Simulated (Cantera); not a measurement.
A perfectly stirred reactor is fed with 49.6 % CH₄, 27.3 % CO₂, 21.8 % H₂, 1.24 % N₂, at 2.40 bar; it is held at 1450 K, and followed from long to short residence time.

Model: GRI-Mech 3.0 (53 species, 325 reactions), integrated in Cantera. GRI-Mech 3.0 stops at C3 and has no aromatics, soot or wall deposition, so with more carbon than oxygen in the feed, carbon stays in small species such as C2H2 where larger ones or solid carbon would form.

Question: Predict: x(CH₄) at τ = 0.880 s; x(CO₂) at τ = 0.880 s; x(H₂) at τ = 0.880 s; x(H) at τ = 0.880 s; x(OH) at τ = 0.880 s; x(CH₄) at τ = 6.60 ms; x(CO₂) at τ = 6.60 ms; x(H₂) at τ = 6.60 ms; x(H) at τ = 6.60 ms; x(OH) at τ = 6.60 ms.

Answer: 
```json
{
  "x(CH₄) at τ = 0.880 s": "0.303",
  "x(CO₂) at τ = 0.880 s": "0.141",
  "x(H₂) at τ = 0.880 s": "0.280",
  "x(H) at τ = 0.880 s": "2.27e-6",
  "x(OH) at τ = 0.880 s": "2.13e-8",
  "x(CH₄) at τ = 6.60 ms": "0.494",
  "x(CO₂) at τ = 6.60 ms": "0.272",
  "x(H₂) at τ = 6.60 ms": "0.219",
  "x(H) at τ = 6.60 ms": "1.34e-6",
  "x(OH) at τ = 6.60 ms": "2.78e-9"
}
```
